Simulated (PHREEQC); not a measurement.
PHREEQC input (ion-association model, phreeqc.dat):

```
SOLUTION 1
  temp 25
  pressure 100
  units mol/kgw
  pH 7 charge
  F 0.29254
  N(-3) 0.00112
  Si 0.00015
END
```

Output (species under 1e-12 mol/kgw left out):

```
Initial solution 1.

-----------------------------Solution composition------------------------------

	Elements           Molality       Moles

	F                 2.925e-01   2.925e-01
	N(-3)             1.120e-03   1.120e-03
	Si                1.500e-04   1.500e-04

----------------------------Description of solution----------------------------

                                       pH  =   1.725      Charge balance
                                       pe  =   4.000
    Specific Conductance (µS/cm,  25°C)  = 7372
                        Density (g/cm³)  =   1.00381
                               Volume (L)  =   1.00206
                        Activity of water  =   0.995
                 Ionic strength (mol/kgw)  =   2.253e-02
                       Mass of water (kg)  =   1.000e+00
                 Total alkalinity (eq/kg)  =  -2.914e-01
                       Temperature (°C)  =  25.00
                           Pressure (atm)  = 100.00
                  Electrical balance (eq)  =  -2.775e-16
 Percent error, 100*(Cat-|An|)/(Cat+|An|)  =  -0.00
                               Iterations  =  11
                                  Total H  = 1.113077e+02
                                  Total O  = 5.550622e+01

----------------------------Distribution of species----------------------------

                                               Log       Log       Log    mole V
   Species          Molality    Activity  Molality  Activity     Gamma  cm³/mol

   H+              2.126e-02   1.882e-02    -1.673    -1.725    -0.053      0.00
   H2O             5.551e+01   9.948e-01     1.744    -0.002     0.000     17.99
F             2.925e-01
   HF              2.588e-01   2.601e-01    -0.587    -0.585     0.002     12.70
   F-              1.131e-02   9.737e-03    -1.947    -2.012    -0.065     -0.94
   HF2-            1.077e-02   9.317e-03    -1.968    -2.031    -0.063     22.20
   SiF6-2          1.500e-04   8.543e-05    -3.824    -4.068    -0.244     42.67
N(-3)         1.120e-03
   NH4+            1.120e-03   9.581e-04    -2.951    -3.019    -0.068     18.23
   NH3             2.812e-11   2.827e-11   -10.551   -10.549     0.002     24.58
Si            1.500e-04
   SiF6-2          1.500e-04   8.543e-05    -3.824    -4.068    -0.244     42.67

------------------------------Saturation indices-------------------------------

  Phase               SI** log IAP   log K(298 K, 100 atm)

  Chalcedony      -11.62    -15.16   -3.54  SiO2
  H2(g)           -11.50    -14.65   -3.15  H2
  H2O(g)           -1.47     -0.00    1.47  H2O
  NH3(g)          -12.30    -10.55    1.75  NH3
  O2(g)           -60.23    -63.17   -2.95  O2
  Quartz          -11.19    -15.16   -3.97  SiO2
  SiO2(a)         -12.42    -15.16   -2.74  SiO2

**For a gas, SI = log10(fugacity). Fugacity = pressure * phi / 1 atm.
  For ideal gases, phi = 1.
```

No solid was allowed to form. Complexes and solids missing from the database can't appear. Under pressure, the constants of complexes without a molar volume in the database are unreliable. SiF6-2 is the database's only silicon fluoride. Rows of some solids may be left out of the saturation table. The pe isn't typed and stays at its default of 4, so the indices of metals, sulfur and redox gases mean little. The printed conductance leaves out ions that have no diffusion coefficient in the database. Solids without a molar volume get a wrong pressure term in the table.
